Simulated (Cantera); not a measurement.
Cantera run:

```python
import numpy as np
import cantera as ct

gas_names = """
    CH4 H2O2 C3H8 TaO2 C2H5OH CH3OH
""".split()
cond_names = """
    TaC(s) TaC(L) Ta2O5(s) Ta2O5(L)
""".split()


# ... load() reads the species with a 1 bar reference pressure and builds the phases ...
species = {s.name: s for s in load("nasa_gas.yaml", gas_names) + load("nasa_condensed.yaml", cond_names)}
# Each term lists the table entries of one substance; the one whose range holds T is used.
reactions = {
    'CH4(g) + 8 TaC + 10 H2O2(g) = 4 Ta2O5 + 3 C3H8(g)':
        [(-1, ['CH4']), (-8, ['TaC(s)', 'TaC(L)']), (-10, ['H2O2']), (4, ['Ta2O5(s)', 'Ta2O5(L)']), (3, ['C3H8'])],
    '2 TaO2(g) + C2H5OH(g) + H2O2(g) = Ta2O5 + 2 CH3OH(g)':
        [(-2, ['TaO2']), (-1, ['C2H5OH']), (-1, ['H2O2']), (1, ['Ta2O5(s)', 'Ta2O5(L)']), (2, ['CH3OH'])],
}


def pick(names, T):
    return next(species[n] for n in names if species[n].thermo.min_temp <= T <= species[n].thermo.max_temp)


results = []
for label, terms in reactions.items():
    print(label)
    print("     T/K   dH/kJ  dS/(J/K)   dG/kJ   log10 K")
    for T in [1500, 1575, 1650, 1725, 1800, 1875, 1950, 2025, 2100, 2175]:
        used = [(nu, pick(names, T)) for nu, names in terms]
        dH = sum(nu * s.thermo.h(T) for nu, s in used) / 1e6
        dS = sum(nu * s.thermo.s(T) for nu, s in used) / 1e3
        dG = dH - T * dS / 1e3
        logK = -dG * 1e6 / (ct.gas_constant * T * np.log(10))
        results.append((label, T, dH, dS, dG, logK, [s.name for _, s in used]))
        print(f"{T:8g} {dH:8.1f} {dS:8.1f} {dG:8.1f} {logK:8.2f}")
```

Result:

```
CH4(g) + 8 TaC + 10 H2O2(g) = 4 Ta2O5 + 3 C3H8(g)
     T/K   dH/kJ  dS/(J/K)   dG/kJ   log10 K
    1500  -5767.2  -1334.0  -3766.1   131.15
    1575  -5755.3  -1326.3  -3666.4   121.59
    1650  -5743.5  -1319.0  -3567.2   112.93
    1725  -5731.8  -1312.0  -3468.5   105.03
    1800  -5720.2  -1305.4  -3370.4    97.80
    1875  -5708.7  -1299.2  -3272.7    91.17
    1950  -5697.4  -1293.3  -3175.5    85.06
    2025  -5686.3  -1287.7  -3078.7    79.41
    2100  -5187.7  -1045.4  -2992.2    74.43
    2175  -5164.0  -1034.4  -2914.2    69.99
2 TaO2(g) + C2H5OH(g) + H2O2(g) = Ta2O5 + 2 CH3OH(g)
     T/K   dH/kJ  dS/(J/K)   dG/kJ   log10 K
    1500  -1625.8   -393.2  -1036.0    36.08
    1575  -1621.7   -390.5  -1006.6    33.38
    1650  -1617.6   -388.0   -977.5    30.94
    1725  -1613.5   -385.5   -948.4    28.72
    1800  -1609.2   -383.1   -919.6    26.69
    1875  -1605.0   -380.8   -891.0    24.82
    1950  -1600.6   -378.5   -862.5    23.10
    2025  -1596.3   -376.3   -834.2    21.52
    2100  -1469.9   -315.0   -808.5    20.11
    2175  -1462.2   -311.4   -785.0    18.85
```

Standard-state values (1 bar) from the NASA 1993 polynomials, evaluated with Cantera. TaC: taken at fixed stoichiometry. Condensed species are held in their standard states even where they would react or evaporate.
